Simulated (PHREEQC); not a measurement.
A solution holds 17 mmol/kgw Al2(SO4)3, 1.2 mmol/kgw NaF and 9.4 mmol/kgw NaCl, at 25 °C. Closed to the air; pH follows from the charge balance.

Computed with PHREEQC (ion-association model, phreeqc.dat).

Give the saturation index SI = log(IAP/K) of Halite (NaCl), Al(OH)3(a) (Al(OH)3), Gibbsite (Al(OH)3), before anything precipitates. Which could form?

Halite -5.79; Al(OH)3(a) -1.92; Gibbsite +0.77. Supersaturated: Gibbsite. (pH 3.98.)

Fluoro complexes past AlF4- and FeF3 are missing from the database.

A positive SI says that a solid can form, not how fast.
